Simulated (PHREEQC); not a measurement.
Solution A (41 mmol/kgw H3PO4, 0.84 mmol/kgw HF and 1.6 mmol/kgw NiSO4) is mixed with solution B (4.3 mmol/kgw CaSO4 and 28 mmol/kgw HI) at 20 °C; shares are by mass of water, 1 kg in all. Oxygen alone is held at its pressure in air (log pO2 = -0.68). CO2 from the air is kept out. The run lets Gypsum, Fluorite, Portlandite, Hydroxyapatite, Fluorapatite, Ni(OH)2, Ni3(PO4)2, Ni4(OH)6SO4, Morenosite precipitate or redissolve, and no other solid.

The numbers come from PHREEQC with the ion-association model, wateq4f.dat.

```csv
share of solution B,pH,Ca+2 (mol/kgw),H3PO4 (mol/kgw),HSO4- (mol/kgw),H2PO4- (mol/kgw)
0,1.87,0,0.0253,0.000666,0.0157
0.1,…,0.000344,0.0231,0.000790,0.0137
0.2,…,0.000700,0.0209,0.000918,0.0118
0.3,…,0.00107,0.0185,0.00105,0.0100
0.4,…,0.00145,0.0161,0.00119,0.00834
0.5,1.77,0.00184,0.0136,0.00133,0.00672
0.6,…,0.00223,0.0111,0.00147,0.00520
0.7,…,0.00264,0.00841,0.00162,0.00377
0.8,…,0.00306,0.00569,0.00178,0.00243
0.9,…,0.00348,0.00288,0.00194,0.00117
1,1.65,0.00391,0,0.00210,0
```

Some entries are withheld; supply them.


- 0.1, pH: 1.85
- 0.2, pH: 1.83
- 0.3, pH: 1.81
- 0.4, pH: 1.79
- 0.6, pH: 1.74
- 0.7, pH: 1.72
- 0.8, pH: 1.70
- 0.9, pH: 1.67

H3PO4, which wateq4f.dat lacks, is added to it with the constant of phreeqc.dat. The database has no phosphate complexes of Ni.
